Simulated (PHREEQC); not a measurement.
PHREEQC input (ion-association model, wateq4f.dat):

```
SOLUTION 1
  temp 20
  units mmol/kgw
  pH 7 charge
  F 8
  K 4
END
```

Output:

```
Initial solution 1.

-----------------------------Solution composition------------------------------

	Elements           Molality       Moles

	F                 8.000e-03   8.000e-03
	K                 4.000e-03   4.000e-03

----------------------------Description of solution----------------------------

                                       pH  =   3.248      Charge balance
                                       pe  =   4.000
                        Activity of water  =   1.000
                 Ionic strength (mol/kgw)  =   4.604e-03
                       Mass of water (kg)  =   1.000e+00
                 Total alkalinity (eq/kg)  =  -4.000e-03
                       Temperature (°C)  =  20.00
                  Electrical balance (eq)  =   2.474e-14
 Percent error, 100*(Cat-|An|)/(Cat+|An|)  =   0.00
                               Iterations  =   7
                                  Total H  = 1.110164e+02
                                  Total O  = 5.550622e+01

----------------------------Distribution of species----------------------------

                                               Log       Log       Log    mole V
   Species          Molality    Activity  Molality  Activity     Gamma  cm³/mol

   H+              6.037e-04   5.652e-04    -3.219    -3.248    -0.029      0.00
   OH-             1.292e-11   1.201e-11   -10.889   -10.920    -0.032     (0)
   H2O             5.551e+01   9.998e-01     1.744    -0.000     0.000     18.05
F             8.000e-03
   F-              4.549e-03   4.227e-03    -2.342    -2.374    -0.032     (0)
   HF              3.275e-03   3.278e-03    -2.485    -2.484     0.000     (0)
   HF2-            5.487e-05   5.099e-05    -4.261    -4.293    -0.032     (0)
   H2F2            3.343e-05   3.346e-05    -4.476    -4.475     0.000     (0)
H(0)          4.753e-18
   H2              2.377e-18   2.379e-18   -17.624   -17.624     0.000     (0)
K             4.000e-03
   K+              4.000e-03   3.718e-03    -2.398    -2.430    -0.032     (0)
O(0)          0.000e+00
   O2              0.000e+00   0.000e+00   -58.775   -58.774     0.000     (0)

------------------------------Saturation indices-------------------------------

  Phase               SI** log IAP   log K(293 K,   1 atm)

  H2(g)           -14.50    -17.62   -3.13  H2
  H2O(g)           -1.64     -0.00    1.64  H2O
  O2(g)           -55.92    -58.77   -2.85  O2

**For a gas, SI = log10(fugacity). Fugacity = pressure * phi / 1 atm.
  For ideal gases, phi = 1.
```

No solid was allowed to form. Complexes and solids missing from the database can't appear. Rows of some solids may be left out of the saturation table. The pe isn't typed and stays at its default of 4, so the indices of metals, sulfur and redox gases mean little.
